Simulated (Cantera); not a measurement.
Cantera run:

```python
import numpy as np
import cantera as ct

gas_names = """
    O2 F2
""".split()
cond_names = """
    Sr(L) SrF2(L) SrO(s)
""".split()


# ... load() reads the species with a 1 bar reference pressure and builds the phases ...
species = {s.name: s for s in load("nasa_gas.yaml", gas_names) + load("nasa_condensed.yaml", cond_names)}
T = 1825
g = {n: (s.thermo.h(T) - T * s.thermo.s(T)) / (ct.gas_constant * T * np.log(10)) for n, s in species.items()}
valid = cond_names  # the entries whose range holds T


def stable(la, lb):
    # potentials (over RT ln 10) of the two non-metals from log10 p(O2) and log10 p(F2) in bar
    mu = {}
    mu["O"] = (g["O2"] + la) / 2
    mu["F"] = (g["F2"] + lb) / 2
    cost = {}
    for n in valid:
        c = species[n].composition
        cost[n] = (g[n] - sum(c.get(e, 0) * m for e, m in mu.items())) / c["Sr"]
    return min(cost, key=cost.get)


results = []
for lb in [0, -2.2, -4.4, -6.6, -8.8, -11, -13.2, -15.4, -17.6, -19.8, -22]:
    row = [stable(la, lb) for la in [-15, -13.9, -12.7, -11.6, -10.4, -9.3, -8.1, -7, -5.9, -4.7, -3.6, -2.4, -1.3, -0.1, 1]]
    results.append(row)
    print(f"{lb:6.1f}  " + " ".join(f"{valid.index(n):x}" for n in row))
print("key: " + ", ".join(f"{i:x} {n}" for i, n in enumerate(valid)))
```

It prints:

```
   0.0  1 1 1 1 1 1 1 1 1 1 1 1 1 1 1
  -2.2  1 1 1 1 1 1 1 1 1 1 1 1 1 1 1
  -4.4  1 1 1 1 1 1 1 1 1 1 1 1 1 1 1
  -6.6  1 1 1 1 1 1 1 1 1 1 1 1 1 1 1
  -8.8  1 1 1 1 1 1 1 1 1 1 1 1 1 1 1
 -11.0  1 1 1 1 1 1 1 1 1 1 1 1 1 1 1
 -13.2  1 1 1 1 1 1 1 1 1 1 1 1 1 1 1
 -15.4  1 1 1 1 1 1 1 1 1 1 1 1 2 2 2
 -17.6  1 1 1 1 1 1 1 1 1 2 2 2 2 2 2
 -19.8  1 1 1 1 1 2 2 2 2 2 2 2 2 2 2
 -22.0  1 2 2 2 2 2 2 2 2 2 2 2 2 2 2
key: 0 Sr(L), 1 SrF2(L), 2 SrO(s)
```

Cantera with NASA thermochemical tables; ideal gases at 1 bar, condensed phases pure. Not in the tables: the peroxide, oxide halides.
